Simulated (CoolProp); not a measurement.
A simple Rankine cycle with isopentane: condensing at 302.15 K, boiler at 0.874 MPa, turbine inlet 384.2 K, turbine efficiency 0.8, pump efficiency 0.6, no recuperator. Each further row changes one setting.

The numbers come from the reference Helmholtz-energy equation of state, Lemmon 2006 in CoolProp. It is a short technical equation, of lower accuracy than the large ones.

| case | thermal efficiency (%) | net work (kJ/kg) | heat in (kJ/kg) | turbine exit temperature (K) | volume ratio over the turbine |
|---|---|---|---|---|---|
| as stated | 13.0 | [?] | 469 | 338.9 | [?] |
| turbine inlet 404.2 K | 12.8 | 66.0 | [?] | 360.5 | 8.55 |
| condensing temperature 294.15 K | 14.2 | 69.2 | [?] | 333.9 | 11.6 |
| boiler pressure 0.612 MPa | 11.1 | 53.4 | 480 | 348.7 | [?] |
| turbine efficiency 0.7 | [?] | 53.1 | 469 | 343.1 | 8.91 |

Question: Complete the blanks.

Answer: 
- as stated, net work (kJ/kg): 61.0
- as stated, volume ratio over the turbine: 8.79
- turbine inlet 404.2 K, heat in (kJ/kg): 516
- condensing temperature 294.15 K, heat in (kJ/kg): 488
- boiler pressure 0.612 MPa, volume ratio over the turbine: 5.86
- turbine efficiency 0.7, thermal efficiency (%): 11.3
